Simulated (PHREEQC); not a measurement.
Model water analysis in mmol/kgw, 45 °C, pH 2.54, pe 10.3:

| constituent | mmol/kgw |
|---|---|
| Na | 1.3 |
| K | 3.2 |
| Ca | 12 |
| Mg | 1.56 |
| Cl | 3.42 |
| S(6) | 16.4 |
| Ba | 0.02 |

Valence states are taken as typed.

The numbers come from PHREEQC with the ion-association model, wateq4f.dat.

Problem. Give the saturation index SI = log(IAP/K) of Gypsum (CaSO4:2H2O), Epsomite (MgSO4:7H2O), Barite (BaSO4), before anything precipitates. Which could form?

Solution. Gypsum -0.17; Epsomite -3.73; Barite +2.03. Supersaturated: Barite. (pH 2.54.)

Away from 25 °C the constants follow the database's enthalpies or fits; those with neither stay at their 25 °C values.

A positive SI says that a solid can form, not how fast.
